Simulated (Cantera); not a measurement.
**Reactions in the system Cl-F-Mg**

Cantera with NASA thermochemical tables; ideal gases at 1 bar, condensed phases pure. Values are per mole of reaction as written; species without (g) are pure solids or liquids, kept so even where they would boil at 1 bar.

Cl2(g) + Mg(g) = MgCl2

```
T (K)  ΔH° (kJ)  ΔS° (J/K)  ΔG° (kJ)  log10 K  condensed phases
-----  --------  ---------  --------  -------  ----------------
300      -788.7     -282.0    -704.1   122.59          MgCl2(s)
375      -787.3     -278.0    -683.1    95.15          MgCl2(s)
575      -783.2     -269.1    -628.4    57.09          MgCl2(s)
775      -778.5     -262.2    -575.3    38.78          MgCl2(s)
975      -773.4     -256.3    -523.5    28.04          MgCl2(s)
1175     -723.6     -206.4    -481.1    21.39          MgCl2(l)
1375     -716.9     -201.1    -440.3    16.73          MgCl2(l)
1575     -710.2     -196.6    -400.6    13.28          MgCl2(l)
1775     -703.5     -192.6    -361.6    10.64          MgCl2(l)
1975     -696.9     -189.1    -323.5     8.56          MgCl2(l)
```

2 Cl(g) + MgF2 = MgCl2(g) + F2(g)

```tsv
T (K)	ΔH° (kJ)	ΔS° (J/K)	ΔG° (kJ)	log10 K	condensed phases
300	489.2	92.1	461.5	-80.36	MgF2(s)
375	487.8	87.9	454.8	-63.35	MgF2(s)
575	483.1	78.1	438.2	-39.81	MgF2(s)
775	478.1	70.6	423.4	-28.54	MgF2(s)
975	472.9	64.6	409.9	-21.96	MgF2(s)
1175	467.6	59.7	397.5	-17.67	MgF2(s)
1375	462.4	55.6	386.0	-14.66	MgF2(s)
1575	398.0	13.5	376.7	-12.49	MgF2(l)
1775	390.5	9.0	374.5	-11.02	MgF2(l)
1975	383.2	5.1	373.1	-9.87	MgF2(l)
```
